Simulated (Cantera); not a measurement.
Mixture: C2H4 : O2 : N2 = 1 : 5.08 : 19.1 (molar parts), equivalence ratio 0.59, at 12.8 atm, adiabatic and at constant pressure. Ignition delay is the time to a rise of 400 K.

Cantera simulation using GRI-Mech 3.0 (53 species, 325 reactions); the numbers are that mechanism's predictions, not measurements. GRI-Mech 3.0 was tuned for natural gas; its chemistry of ethylene as a main component is partial and can be far from experiment. The pressure lies above the range GRI-Mech 3.0 was tuned for (to about 10 atm).

Task: Predict: delay at 1050 K; delay at 1125 K; delay at 1200 K; delay at 1275 K; delay at 1350 K; delay at 1425 K; delay at 1500 K; apparent activation energy between 1350 and 1500 K.

Result: 
```
Quantity                                                Result
--------------------------------------------------  ----------
delay at 1050 K                                        27.7 ms
delay at 1125 K                                        6.02 ms
delay at 1200 K                                        1.05 ms
delay at 1275 K                                       0.196 ms
delay at 1350 K                                        43.8 µs
delay at 1425 K                                        13.0 µs
delay at 1500 K                                        6.05 µs
apparent activation energy between 1350 and 1500 K  220 kJ/mol
```
